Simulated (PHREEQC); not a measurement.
Part of a PHREEQC output (ion-association model, wateq4f.dat) (species under 1e-09 mol/kgw left out):

```
Initial solution 1.

-----------------------------Solution composition------------------------------

	Elements           Molality       Moles

	Cl                2.500e-02   2.500e-02
	Cu(2)             1.800e-04   1.800e-04
	Na                1.700e-03   1.700e-03
	S(6)              1.030e-03   1.030e-03

----------------------------Description of solution----------------------------

                                       pH  =   1.668      Charge balance
                                       pe  =   4.000
                        Activity of water  =   0.999
                 Ionic strength (mol/kgw)  =   2.712e-02
                       Mass of water (kg)  =   1.000e+00
                 Total alkalinity (eq/kg)  =  -2.500e-02
                       Temperature (°C)  =  20.00
                  Electrical balance (eq)  =   3.903e-18
 Percent error, 100*(Cat-|An|)/(Cat+|An|)  =   0.00
                               Iterations  =  11
                                  Total H  = 1.110374e+02
                                  Total O  = 5.551034e+01

----------------------------Distribution of species----------------------------

                                               Log       Log       Log    mole V
   Species          Molality    Activity  Molality  Activity     Gamma  cm³/mol

   H+              2.444e-02   2.148e-02    -1.612    -1.668    -0.056      0.00
   H2O             5.551e+01   9.991e-01     1.744    -0.000     0.000     18.05
Cl            2.500e-02
   Cl-             2.499e-02   2.129e-02    -1.602    -1.672    -0.070     (0)
   CuCl+           4.988e-06   4.260e-06    -5.302    -5.371    -0.069     (0)
   CuCl2           4.581e-08   4.610e-08    -7.339    -7.336     0.003     (0)
Cu(2)         1.800e-04
   Cu+2            1.702e-04   9.535e-05    -3.769    -4.021    -0.252     (0)
   CuCl+           4.988e-06   4.260e-06    -5.302    -5.371    -0.069     (0)
   CuSO4           4.749e-06   4.779e-06    -5.323    -5.321     0.003     (0)
   CuCl2           4.581e-08   4.610e-08    -7.339    -7.336     0.003     (0)
Na            1.700e-03
   Na+             1.698e-03   1.457e-03    -2.770    -2.837    -0.066     (0)
   NaSO4-          2.085e-06   1.798e-06    -5.681    -5.745    -0.064     (0)
S(6)          1.030e-03
   HSO4-           5.568e-04   4.772e-04    -3.254    -3.321    -0.067     (0)
   SO4-2           4.663e-04   2.542e-04    -3.331    -3.595    -0.263     (0)
   CuSO4           4.749e-06   4.779e-06    -5.323    -5.321     0.003     (0)
   NaSO4-          2.085e-06   1.798e-06    -5.681    -5.745    -0.064     (0)

------------------------------Saturation indices-------------------------------

  Phase               SI** log IAP   log K(293 K,   1 atm)

  Antlerite       -17.28     -8.99    8.29  Cu3(OH)4SO4
  Atacamite       -12.28     -4.71    7.57  Cu2(OH)3Cl
  Brochantite     -25.01     -9.67   15.34  Cu4(OH)6SO4
  Chalcanthite     -4.96     -7.62   -2.66  CuSO4:5H2O
  Cu(OH)2          -9.52     -0.69    8.83  Cu(OH)2
  CuOCuSO4        -20.28     -8.30   11.97  CuO:CuSO4
  CuSO4           -10.85     -7.62    3.24  CuSO4
  H2(g)           -11.34    -14.46   -3.13  H2
  H2O(g)           -1.64     -0.00    1.64  H2O
  Halite           -6.08     -4.51    1.57  NaCl
  Langite         -26.96     -9.67   17.29  Cu4(OH)6SO4:H2O
  Melanothallite  -11.25     -7.36    3.88  CuCl2
  Mirabilite       -7.92     -9.27   -1.35  Na2SO4:10H2O
  O2(g)           -62.24    -65.09   -2.85  O2
  Tenorite         -8.50     -0.69    7.81  CuO
  Thenardite       -9.10     -9.27   -0.17  Na2SO4

**For a gas, SI = log10(fugacity). Fugacity = pressure * phi / 1 atm.
  For ideal gases, phi = 1.
```

### Question
What share of the Cu does its main species hold, and what mean charge does dissolved Cu carry?

### Answer
Cu+2 holds 95 % of the Cu; over all its species the charge per Cu is 1.92.

Precipitation was switched off in this run. Rows of some solids may be left out of the saturation table. The pe isn't typed and stays at its default of 4, so the indices of metals, sulfur and redox gases mean little.
